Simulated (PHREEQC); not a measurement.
0.15 g of hydrous ferric oxide (600 m²/g; 0.2 weak and 0.005 strong sites per Fe, Dzombak-Morel constants, diffuse double layer) in 1 kg of water with 0.1 mol/kgw of an inert sodium salt and 0.00092 mmol/kgw NaAsO2, at 25 °C; the pH is set by adding NaOH or the inert anion's acid. No oxygen is let in. CO2 from the air is kept out. No solid was allowed to form.

Equilibrium calculation in PHREEQC: ion-association model, wateq4f.dat.

```tsv
pH	As sorbed (%)	surface charge σ (C/m²)	surface potential ψ (mV)
3	62.9	0.363	153
3.38	[?]	0.354	151
3.75	88.6	0.337	149
4.12	93.4	0.310	145
4.5	95.8	0.272	138
4.88	[?]	0.228	129
5.25	[?]	0.186	119
5.62	98.1	0.146	107
6	98.3	0.111	[?]
6.38	98.4	[?]	79
6.75	98.5	0.058	[?]
7.12	98.5	0.039	47
7.5	98.5	0.022	29
7.88	98.5	0.008	11
8.25	98.3	[?]	[?]
8.62	98.0	-0.018	-25
9	97.2	-0.034	-42
```

**Question.** Some entries are withheld; supply them.

**Answer.** 
- 3.38, As sorbed (%): 79.2
- 4.88, As sorbed (%): 97.1
- 5.25, As sorbed (%): 97.7
- 6, surface potential ψ (mV): 93
- 6.38, surface charge σ (C/m²): 0.082
- 6.75, surface potential ψ (mV): 63
- 8.25, surface charge σ (C/m²): -0.005
- 8.25, surface potential ψ (mV): -7

Species that the database lacks are ignored. The oxide is taken as insoluble; below pH 4 it would dissolve.
